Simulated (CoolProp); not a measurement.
CHF3 (R23) at 298.15 K and 2.31 MPa is throttled through a valve to 0.86 MPa with no heat exchange. Each further row changes one setting.

Model: reference Helmholtz-energy equation of state, Penoncello 2003, in CoolProp.

```tsv
case	temperature change (K)	final density (kg/m³)
as stated	-21.3	28.7
outlet pressure 0.258 MPa	-31.6	8.40
outlet pressure 1.12 MPa	-17.1	37.9
```
